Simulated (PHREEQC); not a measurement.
0.063 g of hydrous ferric oxide (600 m²/g; 0.2 weak and 0.005 strong sites per Fe, Dzombak-Morel constants, diffuse double layer) in 1 kg of water with 0.1 mol/kgw of an inert sodium salt, at 25 °C; the pH is set by adding NaOH or the inert anion's acid. Oxygen alone is held at its pressure in air (log pO2 = -0.68). CO2 from the air is kept out. No solid was allowed to form.

Base run: PHREEQC, ion-association model, wateq4f.dat. Each further column changes one thing. The table gives surface charge σ (C/m²).

```tsv
pH	base	background salt from 0.1 to 0.01 mol/kgw	oxide from 0.063 to 0.32 g/kgw	0.00018 mol/kgw CdCl2 added
4	0.321	0.216	0.321	0.321
5	0.215	0.113	0.215	0.215
6.5	0.074	0.030	0.074	…
7.5	0.022	…	0.022	0.042
8.5	-0.014	-0.005	-0.014	0.038
9.5	-0.060	-0.024	-0.060	0.035
11	-0.190	-0.099	-0.190	0.006
12	-0.306	-0.229	-0.307	…
```

What belongs in the gaps?


- 6.5, 0.00018 mol/kgw CdCl2 added: 0.077
- 7.5, background salt from 0.1 to 0.01 mol/kgw: 0.008
- 12, 0.00018 mol/kgw CdCl2 added: -0.039

 In at least one series the solution becomes supersaturated in solids that the run did not let form, among them Cd(OH)2.
